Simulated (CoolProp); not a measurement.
A single-stage vapour-compression cycle with the fluid: evaporating at 204.15 K (dew point), condensing at 259.15 K (bubble point), superheat 10 K, subcooling 8 K, compressor efficiency 0.9, no pressure losses. The same conditions are run with several fluids, on thermodynamics alone (safety and materials aside).

The numbers come from the reference Helmholtz-energy equation of state of each fluid (propane: Lemmon 2009; R1123: Akasaka 2020; fluoroethane (R161): Wu 2012; C3F8 (R218): Lemmon 2006; R1234yf: Lemmon 2022; chlorine: Thol 2021) in CoolProp.

```json
[
 {"fluid": "propane", "cooling COP": "2.83", "pressure ratio": "11.7", "discharge temperature (K)": "303.7", "refrigerating effect (kJ/kg)": "360", "volumetric capacity (kJ/m³)": "234"},
 {"fluid": "R1123", "cooling COP": "2.73", "pressure ratio": "10.6", "discharge temperature (K)": "306.0", "refrigerating effect (kJ/kg)": "176", "volumetric capacity (kJ/m³)": "553"},
 {"fluid": "fluoroethane (R161)", "cooling COP": "2.78", "pressure ratio": "14.5", "discharge temperature (K)": "333.5", "refrigerating effect (kJ/kg)": "375", "volumetric capacity (kJ/m³)": "188"},
 {"fluid": "C3F8 (R218)", "cooling COP": "2.63", "pressure ratio": "14.3", "discharge temperature (K)": "262.4", "refrigerating effect (kJ/kg)": "77.4", "volumetric capacity (kJ/m³)": "148"},
 {"fluid": "R1234yf", "cooling COP": "2.81", "pressure ratio": "16.0", "discharge temperature (K)": "286.1", "refrigerating effect (kJ/kg)": "152", "volumetric capacity (kJ/m³)": "117"},
 {"fluid": "chlorine", "cooling COP": "2.56", "pressure ratio": "14.2", "discharge temperature (K)": "432.0", "refrigerating effect (kJ/kg)": "266", "volumetric capacity (kJ/m³)": "170"}
]
```
